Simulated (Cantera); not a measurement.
Cantera with NASA thermochemical tables; ideal gases at 1 bar, condensed phases pure. Values are per mole of reaction as written; species without (g) are pure solids or liquids, kept so even where they would boil at 1 bar.

2 Fe₂(SO₄)₃ ⇌ O₂(g) + 2 SO₃(g) + 4 FeSO₄, with ΔH° = 659.1 kJ and ΔS° = 587.4 J/K at 300 K.

### Question
How far is the shortcut ΔG° ≈ ΔH°(300 K) − T·ΔS°(300 K) from the full temperature-dependent value at 425, 475, 525, 575, 625, 675, 725, 775, 825, 875 K?

### Answer
| T (K) | shortcut (kJ) | full (kJ) | difference (kJ) | difference in log10 K |
|---|---|---|---|---|
| 425 | 409.4 | 409.4 | 0.0 | 0.00 |
| 475 | 380.1 | 380.0 | 0.0 | 0.00 |
| 525 | 350.7 | 350.7 | 0.0 | 0.00 |
| 575 | 321.3 | 321.4 | -0.1 | 0.01 |
| 625 | 291.9 | 292.1 | -0.2 | 0.01 |
| 675 | 262.6 | 262.9 | -0.3 | 0.02 |
| 725 | 233.2 | 233.6 | -0.4 | 0.03 |
| 775 | 203.8 | 204.5 | -0.6 | 0.04 |
| 825 | 174.5 | 175.3 | -0.9 | 0.05 |
| 875 | 145.1 | 146.2 | -1.1 | 0.07 |
The shortcut ignores the heat-capacity change of the reaction.
